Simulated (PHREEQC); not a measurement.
Part of a PHREEQC output (ion-association model, phreeqc.dat) (species under 1e-09 mol/kgw left out):

```
Initial solution 1.

-----------------------------Solution composition------------------------------

	Elements           Molality       Moles

	F                 2.410e-01   2.410e-01
	N(-3)             6.100e-02   6.100e-02

----------------------------Description of solution----------------------------

                                       pH  =   2.438      Charge balance
                                       pe  =   4.000
    Specific Conductance (µS/cm,  15°C)  = 5630
                        Density (g/cm³)  =   1.00160
                               Volume (L)  =   1.00425
                        Activity of water  =   0.995
                 Ionic strength (mol/kgw)  =   6.532e-02
                       Mass of water (kg)  =   1.000e+00
                 Total alkalinity (eq/kg)  =  -1.800e-01
                       Temperature (°C)  =  15.00
                  Electrical balance (eq)  =   9.808e-12
 Percent error, 100*(Cat-|An|)/(Cat+|An|)  =   0.00
                               Iterations  =   8
                                  Total H  = 1.114364e+02
                                  Total O  = 5.550622e+01

----------------------------Distribution of species----------------------------

                                               Log       Log       Log    mole V
   Species          Molality    Activity  Molality  Activity     Gamma  cm³/mol

   H+              4.316e-03   3.647e-03    -2.365    -2.438    -0.073      0.00
   H2O             5.551e+01   9.952e-01     1.744    -0.002     0.000     18.03
F             2.410e-01
   HF              1.529e-01   1.552e-01    -0.816    -0.809     0.007     11.97
   F-              4.254e-02   3.385e-02    -1.371    -1.470    -0.099     -1.31
   HF2-            2.278e-02   1.842e-02    -1.642    -1.735    -0.092     21.68
N(-3)         6.100e-02
   NH4+            6.100e-02   4.778e-02    -1.215    -1.321    -0.106     17.74
   NH3             3.538e-09   3.592e-09    -8.451    -8.445     0.007     23.89

------------------------------Saturation indices-------------------------------

  Phase               SI** log IAP   log K(288 K,   1 atm)

  H2(g)           -12.91    -15.98   -3.07  H2
  H2O(g)           -1.77     -0.00    1.77  H2O
  NH3(g)          -10.46     -8.44    2.01  NH3
  O2(g)           -60.95    -63.76   -2.81  O2

**For a gas, SI = log10(fugacity). Fugacity = pressure * phi / 1 atm.
  For ideal gases, phi = 1.
```

**Question.** What share of the F does its main species hold, and what mean charge does dissolved F carry?

**Answer.** HF holds 63 % of the F; over all its species the charge per F is -0.27.

This is a speciation only: nothing precipitates in the calculation. Rows of some solids may be left out of the saturation table. The pe isn't typed and stays at its default of 4, so the indices of metals, sulfur and redox gases mean little. The printed conductance leaves out ions that have no diffusion coefficient in the database. Solids whose constants lack an enthalpy keep their 25 °C log K in the table.
